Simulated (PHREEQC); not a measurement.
Part of a PHREEQC output (ion-association model, wateq4f.dat) (species under 1e-09 mol/kgw left out):

```
Initial solution 1.

-----------------------------Solution composition------------------------------

	Elements           Molality       Moles

	B                 1.500e-03   1.500e-03
	K                 5.100e-04   5.100e-04
	P                 1.700e-04   1.700e-04
	Tma               9.700e-02   9.700e-02

----------------------------Description of solution----------------------------

                                       pH  =  13.324      Charge balance
                                       pe  =   4.000
                        Activity of water  =   0.997
                 Ionic strength (mol/kgw)  =   9.801e-02
                       Mass of water (kg)  =   1.000e+00
                 Total alkalinity (eq/kg)  =   9.734e-02
                       Temperature (°C)  =  12.00
                  Electrical balance (eq)  =  -4.939e-11
 Percent error, 100*(Cat-|An|)/(Cat+|An|)  =  -0.00
                               Iterations  =  11
                                  Total H  = 1.111109e+02
                                  Total O  = 5.560690e+01

----------------------------Distribution of species----------------------------

                                               Log       Log       Log    mole V
   Species          Molality    Activity  Molality  Activity     Gamma  cm³/mol

   OH-             9.551e-02   7.326e-02    -1.020    -1.135    -0.115     (0)
   H2O             5.551e+01   9.967e-01     1.744    -0.001     0.000     18.03
B             1.500e-03
   H2BO3-          1.500e-03   1.126e-03    -2.824    -2.948    -0.125     (0)
   H3BO3           1.163e-07   1.190e-07    -6.934    -6.925     0.010     (0)
K             5.100e-04
   K+              5.100e-04   3.925e-04    -3.292    -3.406    -0.114     (0)
   KHPO4-          2.548e-09   2.020e-09    -8.594    -8.695    -0.101     (0)
P             1.700e-04
   PO4-3           1.632e-04   1.912e-05    -3.787    -4.719    -0.931     (0)
   HPO4-2          6.846e-06   2.640e-06    -5.165    -5.578    -0.414     (0)
   KHPO4-          2.548e-09   2.020e-09    -8.594    -8.695    -0.101     (0)
Tma           9.700e-02
   Tma+            9.700e-02   7.513e-02    -1.013    -1.124    -0.111     (0)

------------------------------Saturation indices-------------------------------

  Phase               SI** log IAP   log K(285 K,   1 atm)

  H2(g)           -34.65    -37.74   -3.09  H2
  H2O(g)           -1.86     -0.00    1.86  H2O
  O2(g)           -18.51    -21.29   -2.78  O2

**For a gas, SI = log10(fugacity). Fugacity = pressure * phi / 1 atm.
  For ideal gases, phi = 1.
```

Problem. What share of the P does its main species hold, and what mean charge does dissolved P carry?

Solution. PO4-3 holds 96 % of the P; over all its species the charge per P is -2.96.

This is a speciation only: nothing precipitates in the calculation. (CH3)4N+ isn't in the database: it is added as a free cation with an ion size of 4 Å. H3PO4, which wateq4f.dat lacks, is added to it with the constant of phreeqc.dat. Constants without temperature data keep their 25 °C values here. Rows of some solids may be left out of the saturation table. The pe isn't typed and stays at its default of 4, so the indices of metals, sulfur and redox gases mean little. Solids whose constants lack an enthalpy keep their 25 °C log K in the table.
